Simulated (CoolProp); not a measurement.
A single-stage vapour-compression cycle with the fluid: evaporating at 296.15 K (dew point), condensing at 341.15 K (bubble point), superheat 0 K, subcooling 5 K, compressor efficiency 0.6, no pressure losses. The same conditions are run with several fluids, on thermodynamics alone (safety and materials aside).

The numbers come from the reference Helmholtz-energy equation of state of each fluid (R1234ze(E): Thol 2016; propylene: Lemmon 2013; R124: de Vries 1995; R365MFC: Lemmon 2016; propane: Lemmon 2009; isobutene: Lemmon 2005) in CoolProp.

```
fluid       cooling COP  pressure ratio  discharge temperature (K)  refrigerating effect (kJ/kg)  volumetric capacity (kJ/m³)
----------  -----------  --------------  -------------------------  ----------------------------  ---------------------------
R1234ze(E)         3.01            3.28                      351.0                           110                         2730
propylene          2.85            2.70                      362.6                           223                         5160
R124               3.11            3.35                      350.6                           100                         2230
R365MFC            3.29            4.79                      341.9                           140                          452
propane            2.89            2.75                      357.0                           222                         4340
isobutene          3.26            3.28                      353.0                           261                         1870
```
